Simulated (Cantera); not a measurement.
An adiabatic, constant-volume homogeneous reactor starts with CH₄ : O₂ : N₂ = 1 : 1 : 3.76 (molar parts), at 1400 K and 1950 Torr. Integrator tolerance rtol = 1e-08.

Detailed kinetics in Cantera: GRI-Mech 3.0 (53 species, 325 reactions).

Question: What does this change do: initial temperature 1400 to 1325 K?

Answer: 
```tsv
quantity	before	after
time of steepest temperature rise	2.17 ms	5.27 ms
temperature at 5.00 s	2727 K	2675 K
equilibrium temperature	2727 K	2675 K
x(CH₄) at 5.00 s	2.02e-10 (gas-phase equilibrium 2.27e-10)	2.62e-10 (gas-phase equilibrium 2.95e-10)
x(O₂) at 5.00 s	2.95e-5 (gas-phase equilibrium 2.95e-5)	1.84e-5 (gas-phase equilibrium 1.84e-5)
x(H) at 5.00 s	0.0103 (gas-phase equilibrium 0.0103)	0.00837 (gas-phase equilibrium 0.00837)
x(C₂H) at 5.00 s	<1e-12 (gas-phase equilibrium <1e-12)	<1e-12 (gas-phase equilibrium <1e-12)
x(H₂) at 5.00 s	0.159 (gas-phase equilibrium 0.159)	0.160 (gas-phase equilibrium 0.160)
x(H₂O₂) at 5.00 s	1.89e-8 (gas-phase equilibrium 1.89e-8)	1.38e-8 (gas-phase equilibrium 1.38e-8)
x(CH₂CO) at 5.00 s	<1e-12 (gas-phase equilibrium <1e-12)	<1e-12 (gas-phase equilibrium <1e-12)
```

Question: What does this change do: pressure from 1950 Torr to 7500 Torr?

Answer: 
| quantity | before | after |
|---|---|---|
| time of steepest temperature rise | 2.17 ms | 0.658 ms |
| temperature at 5.00 s | 2727 K | 2767 K |
| equilibrium temperature | 2727 K | 2767 K |
| x(CH₄) at 5.00 s | 2.02e-10 (gas-phase equilibrium 2.27e-10) | 2.75e-9 (gas-phase equilibrium 3.08e-9) |
| x(O₂) at 5.00 s | 2.95e-5 (gas-phase equilibrium 2.95e-5) | 1.05e-5 (gas-phase equilibrium 1.05e-5) |
| x(H) at 5.00 s | 0.0103 (gas-phase equilibrium 0.0103) | 0.00609 (gas-phase equilibrium 0.00609) |
| x(C₂H) at 5.00 s | <1e-12 (gas-phase equilibrium <1e-12) | <1e-12 (gas-phase equilibrium <1e-12) |
| x(H₂) at 5.00 s | 0.159 (gas-phase equilibrium 0.159) | 0.161 (gas-phase equilibrium 0.161) |
| x(H₂O₂) at 5.00 s | 1.89e-8 (gas-phase equilibrium 1.89e-8) | 2.41e-8 (gas-phase equilibrium 2.41e-8) |
| x(CH₂CO) at 5.00 s | <1e-12 (gas-phase equilibrium <1e-12) | 1.02e-11 (gas-phase equilibrium 1.13e-11) |

Question: What does this change do: O2 1 to 0.65 parts?

Answer: 
```csv
quantity,before,after
time of steepest temperature rise,2.17 ms,4.07 ms
temperature at 5.00 s,2727 K,2026 K
equilibrium temperature,2727 K,2026 K
x(CH₄) at 5.00 s,2.02e-10 (gas-phase equilibrium 2.27e-10),4.84e-8 (gas-phase equilibrium 5.53e-8)
x(O₂) at 5.00 s,2.95e-5 (gas-phase equilibrium 2.95e-5),6.32e-10 (gas-phase equilibrium 6.32e-10)
x(H) at 5.00 s,0.0103 (gas-phase equilibrium 0.0103),0.000455 (gas-phase equilibrium 0.000455)
x(C₂H) at 5.00 s,<1e-12 (gas-phase equilibrium <1e-12),<1e-12 (gas-phase equilibrium <1e-12)
x(H₂) at 5.00 s,0.159 (gas-phase equilibrium 0.159),0.256 (gas-phase equilibrium 0.256)
x(H₂O₂) at 5.00 s,1.89e-8 (gas-phase equilibrium 1.89e-8),4.37e-12 (gas-phase equilibrium 4.37e-12)
x(CH₂CO) at 5.00 s,<1e-12 (gas-phase equilibrium <1e-12),1.15e-11 (gas-phase equilibrium 1.31e-11)
```
